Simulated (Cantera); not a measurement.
A Cantera script and what it prints.

```python
import numpy as np
import cantera as ct

gas_names = """
    O2 CL2
""".split()
cond_names = """
    Mg(L) MgCL2(L) MgO(s)
""".split()


# ... load() reads the species with a 1 bar reference pressure and builds the phases ...
species = {s.name: s for s in load("nasa_gas.yaml", gas_names) + load("nasa_condensed.yaml", cond_names)}
T = 1100
g = {n: (s.thermo.h(T) - T * s.thermo.s(T)) / (ct.gas_constant * T * np.log(10)) for n, s in species.items()}
valid = cond_names  # the entries whose range holds T


def stable(la, lb):
    # potentials (over RT ln 10) of the two non-metals from log10 p(O2) and log10 p(CL2) in bar
    mu = {}
    mu["O"] = (g["O2"] + la) / 2
    mu["Cl"] = (g["CL2"] + lb) / 2
    cost = {}
    for n in valid:
        c = species[n].composition
        cost[n] = (g[n] - sum(c.get(e, 0) * m for e, m in mu.items())) / c["Mg"]
    return min(cost, key=cost.get)


results = []
for lb in [1, -1.4, -3.8, -6.1, -8.5, -10.9, -13.2, -15.6, -18]:
    row = [stable(la, lb) for la in [-36, -34.2, -32.3, -30.4, -28.6, -26.8, -24.9, -23, -21.2, -19.3, -17.5, -15.6, -13.8, -12, -10.1, -8.2, -6.4, -4.5, -2.7, -0.9, 1]]
    results.append(row)
    print(f"{lb:6.1f}  " + " ".join(f"{valid.index(n):x}" for n in row))
print("key: " + ", ".join(f"{i:x} {n}" for i, n in enumerate(valid)))
```

Result:

```
   1.0  1 1 1 1 1 1 1 1 1 1 1 1 1 1 1 1 1 1 1 1 1
  -1.4  1 1 1 1 1 1 1 1 1 1 1 1 1 1 1 1 1 1 2 2 2
  -3.8  1 1 1 1 1 1 1 1 1 1 1 1 1 1 1 2 2 2 2 2 2
  -6.1  1 1 1 1 1 1 1 1 1 1 1 1 1 2 2 2 2 2 2 2 2
  -8.5  1 1 1 1 1 1 1 1 1 1 2 2 2 2 2 2 2 2 2 2 2
 -10.9  1 1 1 1 1 1 1 1 2 2 2 2 2 2 2 2 2 2 2 2 2
 -13.2  1 1 1 1 1 2 2 2 2 2 2 2 2 2 2 2 2 2 2 2 2
 -15.6  1 1 1 2 2 2 2 2 2 2 2 2 2 2 2 2 2 2 2 2 2
 -18.0  2 2 2 2 2 2 2 2 2 2 2 2 2 2 2 2 2 2 2 2 2
key: 0 Mg(L), 1 MgCL2(L), 2 MgO(s)
```

Standard-state values (1 bar) from the NASA 1993 polynomials, evaluated with Cantera. Not in the tables: oxide halides.
